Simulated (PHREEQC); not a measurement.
Part of a PHREEQC output (ion-association model, wateq4f.dat) (species under 1e-09 mol/kgw left out):

```
Initial solution 1.

-----------------------------Solution composition------------------------------

	Elements           Molality       Moles

	C(4)              2.500e-01   2.500e-01
	K                 9.801e-01   9.801e-01
	P                 1.200e-04   1.200e-04
	S(6)              2.400e-01   2.400e-01

----------------------------Description of solution----------------------------

                                       pH  =  11.553      Charge balance
                                       pe  =   4.000
                        Activity of water  =   0.977
                 Ionic strength (mol/kgw)  =   1.264e+00
                       Mass of water (kg)  =   1.000e+00
                 Total alkalinity (eq/kg)  =   5.000e-01
                       Total CO2 (mol/kg)  =   2.500e-01
                       Temperature (°C)  =  20.00
                  Electrical balance (eq)  =  -2.220e-15
 Percent error, 100*(Cat-|An|)/(Cat+|An|)  =  -0.00
                               Iterations  =  10
                                  Total H  = 1.110211e+02
                                  Total O  = 5.722090e+01

----------------------------Distribution of species----------------------------

                                               Log       Log       Log    mole V
   Species          Molality    Activity  Molality  Activity     Gamma  cm³/mol

   OH-             4.200e-03   2.371e-03    -2.377    -2.625    -0.248     (0)
   H2O             5.551e+01   9.767e-01     1.744    -0.010     0.000     18.05
C(4)          2.500e-01
   CO3-2           2.456e-01   4.261e-02    -0.610    -1.371    -0.761     (0)
   HCO3-           4.384e-03   2.830e-03    -2.358    -2.548    -0.190     (0)
   CO2             1.459e-08   1.952e-08    -7.836    -7.709     0.126     (0)
K             9.801e-01
   K+              8.790e-01   5.183e-01    -0.056    -0.285    -0.229     (0)
   KSO4-           1.011e-01   6.526e-02    -0.995    -1.185    -0.190     (0)
   KHPO4-          1.100e-05   7.102e-06    -4.958    -5.149    -0.190     (0)
P             1.200e-04
   PO4-3           6.464e-05   1.023e-06    -4.190    -5.990    -1.801     (0)
   HPO4-2          4.436e-05   7.027e-06    -4.353    -5.153    -0.800     (0)
   KHPO4-          1.100e-05   7.102e-06    -4.958    -5.149    -0.190     (0)
S(6)          2.400e-01
   SO4-2           1.389e-01   1.958e-02    -0.857    -1.708    -0.851     (0)
   KSO4-           1.011e-01   6.526e-02    -0.995    -1.185    -0.190     (0)

------------------------------Saturation indices-------------------------------

  Phase               SI** log IAP   log K(293 K,   1 atm)

  CO2(g)           -6.30     -7.71   -1.41  CO2
  H2(g)           -31.11    -34.23   -3.13  H2
  H2O(g)           -1.65     -0.01    1.64  H2O
  O2(g)           -22.72    -25.57   -2.85  O2

**For a gas, SI = log10(fugacity). Fugacity = pressure * phi / 1 atm.
  For ideal gases, phi = 1.
```

Q: What share of the S does its main species hold, and what mean charge does dissolved S carry?

A: SO4-2 holds 58 % of the S; over all its species the charge per S is -1.58.

This is a speciation only: nothing precipitates in the calculation. The ionic strength is past about 0.7 mol/kgw, beyond the range of this activity model, so the values are rough. H3PO4, which wateq4f.dat lacks, is added to it with the constant of phreeqc.dat. Rows of some solids may be left out of the saturation table. The pe isn't typed and stays at its default of 4, so the indices of metals, sulfur and redox gases mean little.
